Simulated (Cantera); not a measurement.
Dilute partial oxidation

An isothermal, constant-pressure homogeneous reactor starts with 0.806 % CH2O, 1.32 % O2, 97.9 % N2, equivalence ratio 0.61, at 1300 K and 2400 Torr.

Computed with Cantera and GRI-Mech 3.0 (53 species, 325 reactions).

```json
[
 {"t (s)": "1.00e-5", "x CH2O": "0.00806", "x O2": "0.0132", "x HO2": "1.23e-6", "x H2O2": "1.10e-7", "x CH3": "<1e-12", "x NO": "<1e-12"},
 {"t (s)": "4.24e-5", "x CH2O": "0.00804", "x O2": "0.0132", "x HO2": "7.74e-6", "x H2O2": "1.79e-6", "x CH3": "2.82e-12", "x NO": "<1e-12"},
 {"t (s)": "0.000180", "x CH2O": "0.00645", "x O2": "0.0127", "x HO2": "0.000164", "x H2O2": "9.61e-5", "x CH3": "1.11e-9", "x NO": "<1e-12"},
 {"t (s)": "0.000763", "x CH2O": "5.10e-11", "x O2": "0.00756", "x HO2": "5.77e-6", "x H2O2": "3.07e-7", "x CH3": "<1e-12", "x NO": "4.25e-7"},
 {"t (s)": "0.00324", "x CH2O": "1.23e-12", "x O2": "0.00579", "x HO2": "2.89e-6", "x H2O2": "1.00e-7", "x CH3": "<1e-12", "x NO": "5.81e-7"},
 {"t (s)": "0.0137", "x CH2O": "<1e-12", "x O2": "0.00524", "x HO2": "6.27e-7", "x H2O2": "1.62e-8", "x CH3": "<1e-12", "x NO": "6.22e-7"},
 {"t (s)": "0.0583", "x CH2O": "<1e-12", "x O2": "0.00518", "x HO2": "4.05e-8", "x H2O2": "1.57e-9", "x CH3": "<1e-12", "x NO": "6.34e-7"},
 {"t (s)": "0.247", "x CH2O": "<1e-12", "x O2": "0.00518", "x HO2": "2.82e-9", "x H2O2": "2.04e-10", "x CH3": "<1e-12", "x NO": "6.47e-7"},
 {"t (s)": "1.05", "x CH2O": "<1e-12", "x O2": "0.00518", "x HO2": "9.50e-10", "x H2O2": "6.38e-11", "x CH3": "<1e-12", "x NO": "6.49e-7"},
 {"t (s)": "4.45", "x CH2O": "<1e-12", "x O2": "0.00518", "x HO2": "8.85e-10", "x H2O2": "5.69e-11", "x CH3": "<1e-12", "x NO": "6.49e-7"},
 {"t (s)": "18.9", "x CH2O": "<1e-12", "x O2": "0.00518", "x HO2": "8.85e-10", "x H2O2": "5.69e-11", "x CH3": "<1e-12", "x NO": "6.50e-7"},
 {"t (s)": "80.0", "x CH2O": "<1e-12", "x O2": "0.00518", "x HO2": "8.85e-10", "x H2O2": "5.69e-11", "x CH3": "<1e-12", "x NO": "6.51e-7"}
]
```
x: mole fraction; the columns are a selection and need not sum to one.

Equilibrium at this temperature and pressure: CH2O <1e-12, O2 0.00515, HO2 8.81e-10, H2O2 5.67e-11, CH3 <1e-12, NO 6.94e-5 (gas phase only).
